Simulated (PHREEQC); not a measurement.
PHREEQC input (ion-association model, wateq4f.dat):

```
SOLUTION_MASTER_SPECIES
  An  An-  0  An  62.0  # stands for a non-complexing anion
SOLUTION_SPECIES
  An- = An-
    -log_k 0
    -gamma 3.0 0
PHASES
  Fix_H+
    H+ = H+
    -log_k 0
SOLUTION 1
  temp 25
  units mmol/kgw
  pH 7 charge
  Cl 0.004
  Ca 0.0001
  Cd 0.0019
  Na 10
  An 10
END
SELECTED_OUTPUT 1
  -reset false
  -pH true
  -pe true
  -ionic_strength true
  -water true
  -totals Ca Cd Cl Na
  -molalities Hfo_wOH Hfo_wOH2+ Hfo_wO- Hfo_sOH Hfo_sOH2+ Hfo_sO- Hfo_sOHCa+2 Hfo_wOCa+ Hfo_sOCd+ Hfo_wOCd+
  -saturation_indices Portlandite Cd(OH)2 CdOHCl Halite
USER_PUNCH 1
  -headings sigma psi
  10 PUNCH EDL("sigma", "Hfo"), EDL("psi", "Hfo")
PRINT
  -reset false
USE solution 1
SURFACE 1
  Hfo_wOH 8.31461e-05 600 0.037
  Hfo_sOH 2.07865e-06
EQUILIBRIUM_PHASES 1
  Fix_H+ -4 HAn 10
    -force_equality true
  O2(g) -0.68 10
END
# ... the last block is repeated for the other 16 points of pH, with NaOH or the acid as the point needs
```

Selected output (columns that matter, 16 of 17 rows; pH added in front):

```
pH	mu	Ca	Cd	Na	m_Hfo_wOH	m_Hfo_wOH2+	m_Hfo_wO-	m_Hfo_sOH	si_Portlandite	si_Cd(OH)2	si_CdOHCl	si_Halite	sigma	psi
4	0.01014	1e-07	1.9e-06	0.01	3.3624e-05	4.8994e-05	5.2864e-07	8.4059e-07	-21.975	-11.552	-10.866	-9.0705	0.21592	0.18495
4.38	0.010072	1e-07	1.8999e-06	0.01	4.2301e-05	3.9815e-05	1.0296e-06	1.0575e-06	-21.214	-10.792	-10.485	-9.0702	0.1728	0.1737
4.75	0.010041	1e-07	1.8995e-06	0.01	4.9298e-05	3.2115e-05	1.7336e-06	1.2322e-06	-20.474	-10.051	-10.115	-9.0701	0.13536	0.16127
5.12	0.010026	1e-07	1.8978e-06	0.01	5.4634e-05	2.5869e-05	2.6433e-06	1.3644e-06	-19.734	-9.3117	-9.7452	-9.07	0.10348	0.14758
5.5	0.010018	1e-07	1.89e-06	0.01	5.8473e-05	2.093e-05	3.7423e-06	1.4549e-06	-18.974	-8.5534	-9.3669	-9.07	0.076612	0.13228
5.88	0.010014	9.9999e-08	1.8541e-06	0.01	6.0938e-05	1.7286e-05	4.9212e-06	1.4904e-06	-18.214	-7.8018	-8.9952	-9.07	0.05526	0.11578
6.25	0.010011	9.9996e-08	1.7147e-06	0.01	6.238e-05	1.4697e-05	6.0655e-06	1.423e-06	-17.474	-7.0957	-8.6591	-9.07	0.039178	0.098662
6.62	0.010008	9.9985e-08	1.3404e-06	0.01	6.3208e-05	1.2743e-05	7.1825e-06	1.1643e-06	-16.734	-6.4627	-8.3961	-9.0699	0.027047	0.080778
7.38	0.010004	9.9861e-08	3.4558e-07	0.010001	6.3745e-05	1.0108e-05	9.2093e-06	4.6651e-07	-15.214	-5.5319	-8.2253	-9.0698	0.010692	0.041988
7.75	0.010004	9.9494e-08	1.0994e-07	0.010003	6.3714e-05	9.3523e-06	9.9439e-06	3.2502e-07	-14.476	-5.2901	-8.3535	-9.0698	0.0052002	0.022084
8.12	0.010006	9.7783e-08	2.5671e-08	0.010005	6.3638e-05	8.7843e-06	1.0561e-05	2.7996e-07	-13.744	-5.1839	-8.6173	-9.0697	0.00040545	0.0017749
8.5	0.010008	8.9742e-08	5.0637e-09	0.010008	6.3521e-05	8.26e-06	1.1191e-05	2.6662e-07	-13.021	-5.1338	-8.9472	-9.0695	-0.0044812	-0.01917
8.88	0.010014	6.3626e-08	1.0092e-09	0.010015	6.332e-05	7.6897e-06	1.1945e-05	2.5553e-07	-12.41	-5.0863	-9.2797	-9.0693	-0.010059	-0.039893
9.25	0.010026	2.7323e-08	2.2273e-10	0.010028	6.298e-05	7.0346e-06	1.2917e-05	2.4348e-07	-12.038	-5.0306	-9.594	-9.0688	-0.016906	-0.059632
9.62	0.010053	7.6409e-09	5.4108e-11	0.010056	6.2407e-05	6.2611e-06	1.425e-05	2.3686e-07	-11.851	-4.9727	-9.9062	-9.0676	-0.02597	-0.078761
10	0.01012	1.7973e-09	1.6122e-11	0.010124	6.1386e-05	5.3303e-06	1.6195e-05	2.3308e-07	-11.721	-4.903	-10.217	-9.065	-0.038495	-0.097529
```
